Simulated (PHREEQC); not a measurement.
Arsenic or selenium liquor (model solution)

Solution (25 °C): 0.05 mol NaAsO2, 0.017 mol H3PO4 and 0.00021 mol NaCl per kg of water. Closed to the air; pH follows from the charge balance.

Computed with PHREEQC (ion-association model, wateq4f.dat).

| Property | Result |
|---|---|
| pH | 8.73 |
| ionic strength | 0.0657 mol/kgw |
| total alkalinity | 33.0 meq/kg |

```csv
species,molality,activity,log γ
Na+,0.0495,0.0400,-0.093
H3AsO3,0.0338,0.0343,0.007
H2AsO3-,0.0162,0.0131,-0.094
HPO4-2,0.0161,0.00689,-0.368
NaHPO4-,0.000661,0.000538,-0.090
H2PO4-,0.000253,0.000206,-0.090
Cl-,0.000210,0.000167,-0.100
PO4-3,1.13e-5,1.67e-6,-0.828
OH-,6.79e-6,5.38e-6,-0.101
HAsO3-2,3.34e-8,1.41e-8,-0.376
H+,2.20e-9,1.86e-9,-0.074
```

Precipitation was switched off in this run. H3PO4, which wateq4f.dat lacks, is added to it with the constant of phreeqc.dat.
